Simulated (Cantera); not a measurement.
Charge: 1 mol PbO, 0.78 mol CO, 1.3 mol N₂, 3 mol C, held at 0.0780 bar.

Cantera equilibrium calculation (NASA polynomials, part measured and part estimated; ideal gas, pure solids and liquids). Candidate condensed phases: C, Pb, PbO, PbO₂, Pb₃O₄; 27 gas species. Rates play no part.

x: gas mole fraction; n: condensed amount in mol.

| T (K) | x CO | x N₂ | x Pb | x CO₂ | n C(graphite) | n Pb(l) |
|---|---|---|---|---|---|---|
| 923 | 0.493 | 0.447 | 3.25e-5 | 0.0598 | 2.17 | 1.000 |
| 1023 | 0.565 | 0.426 | 0.000342 | 0.00891 | 2.03 | 0.999 |
| 1123 | 0.574 | 0.422 | 0.00234 | 0.00155 | 2.00 | 0.993 |
| 1223 | 0.571 | 0.417 | 0.0116 | 0.000349 | 2.00 | 0.964 |
| 1323 | 0.552 | 0.403 | … | … | 2.00 | … |
| 1423 | 0.495 | 0.361 | 0.144 | 2.60e-5 | 2.00 | 0.483 |
| 1523 | 0.436 | 0.319 | 0.245 | 8.07e-6 | 2.00 | 0 |
| 1623 | 0.436 | 0.319 | 0.245 | 3.63e-6 | 2.00 | 0 |
| 1723 | 0.436 | 0.319 | 0.245 | … | 2.00 | 0 |
| 1823 | 0.436 | 0.319 | 0.245 | 9.67e-7 | 2.00 | 0 |
| 1923 | 0.436 | 0.319 | 0.245 | 5.57e-7 | 2.00 | 0 |
| 2023 | 0.436 | 0.319 | 0.245 | 3.41e-7 | 2.00 | 0 |
| 2123 | 0.436 | 0.319 | 0.245 | 2.19e-7 | 2.00 | 0 |

**Question.** What belongs in the gaps?

**Answer.** 
- 1723, x CO₂: 1.80e-6
- 1323, x Pb: 0.0451
- 1323, x CO₂: 9.38e-5
- 1323, n Pb(l): 0.855
